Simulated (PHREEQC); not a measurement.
0.057 g of hydrous ferric oxide (600 m²/g; 0.2 weak and 0.005 strong sites per Fe, Dzombak-Morel constants, diffuse double layer) in 1 kg of water with 0.3 mol/kgw of an inert sodium salt and 4.1e-06 mol/kgw NaAsO2 and 0.00011 mol/kgw NiCl2, at 25 °C; the pH is set by adding NaOH or the inert anion's acid. No oxygen is let in. No CO2 enters from the air. No solid was allowed to form.

All values are PHREEQC results (ion-association model, wateq4f.dat), not measurements.

```csv
pH,As sorbed (%),Ni sorbed (%),surface charge σ (C/m²),surface potential ψ (mV)
4,66.1,0.0,0.342,122
4.67,85.7,0.0,0.297,115
5.33,92.6,0.3,0.227,101
6,95.0,2.0,0.154,82
6.67,95.9,5.9,0.096,61
7.33,95.6,22.2,0.067,47
8,92.1,45.3,0.061,44
8.67,76.0,59.7,0.057,41
9.33,30.8,65.2,0.051,38
10,7.0,63.6,0.030,23
10.67,2.6,56.6,-0.014,-11
11.33,1.0,45.7,-0.080,-53
12,0.2,25.5,-0.203,-95
```

Along this series the solution becomes supersaturated in solids that the run did not let form, among them Ni(OH)2. Species that the database lacks are ignored.
